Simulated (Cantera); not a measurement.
Standard-state values (1 bar) from the NASA 1993 polynomials, evaluated with Cantera. Values are per mole of reaction as written; species without (g) are pure solids or liquids, kept so even where they would boil at 1 bar.

### Question
Between 523 and 1423 K, where is each reaction favourable under standard conditions?
- CO(g) + 2 Al ⇌ Al2O(g) + C
- CO2(g) + 2 Al(g) ⇌ Al2O(g) + CO(g)
- 6 Al(g) + O3(g) ⇌ 3 Al2O(g)

### Answer
- CO(g) + 2 Al ⇌ Al2O(g) + C: ΔG° is -36 kJ at 523 K and -14 kJ at 1423 K; it stays negative (K > 1). ΔH° is -72 kJ and ΔS° -41 J/K at 1423 K.
- CO2(g) + 2 Al(g) ⇌ Al2O(g) + CO(g): ΔG° is -473 kJ at 523 K and -389 kJ at 1423 K; it stays negative (K > 1). ΔH° is -523 kJ and ΔS° -94 J/K at 1423 K.
- 6 Al(g) + O3(g) ⇌ 3 Al2O(g): ΔG° is -2310 kJ at 523 K and -1884 kJ at 1423 K; it stays negative (K > 1). ΔH° is -2556 kJ and ΔS° -472 J/K at 1423 K.
